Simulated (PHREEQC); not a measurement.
0.2 mol of Quartz (SiO2) reacts with 1 kg of water at 40 °C by the database's rate law, with 0.97 m² per mol, salt factor 1. Oxygen is held at 0.21 atm. CO2 from the air is kept out. Precipitation was switched off in this run.

Equilibrium calculation in PHREEQC: ion-association model, phreeqc.dat.

| time (s) | pH | dissolved Si (mol/kgw) | SI of Quartz |
|---|---|---|---|
| 700000 | 6.77 | 1.57e-8 | -4.03 |
| 1110000 | 6.77 | 2.49e-8 | -3.83 |
| 1760000 | 6.77 | 3.95e-8 | -3.63 |
| 2790000 | 6.77 | 6.26e-8 | -3.43 |
| 4420000 | 6.77 | 9.91e-8 | -3.23 |
| 7000000 | 6.77 | 1.57e-7 | -3.03 |
| 1.11e7 | 6.77 | 2.49e-7 | -2.83 |
| 1.76e7 | 6.77 | 3.94e-7 | -2.63 |
| 2.79e7 | 6.77 | 6.24e-7 | -2.44 |
| 4.42e7 | 6.76 | 9.88e-7 | -2.24 |
| 7.00e7 | 6.76 | 1.56e-6 | -2.04 |
| 1.11e8 | 6.76 | 2.47e-6 | -1.84 |
| 1.76e8 | 6.76 | 3.90e-6 | -1.64 |
| 2.79e8 | 6.76 | 6.14e-6 | -1.44 |
| 4.42e8 | 6.75 | 9.63e-6 | -1.25 |
| 7.00e8 | 6.74 | 1.50e-5 | -1.05 |

Species that the database lacks are ignored. Away from 25 °C the constants follow the database's enthalpies or fits; those with neither stay at their 25 °C values.
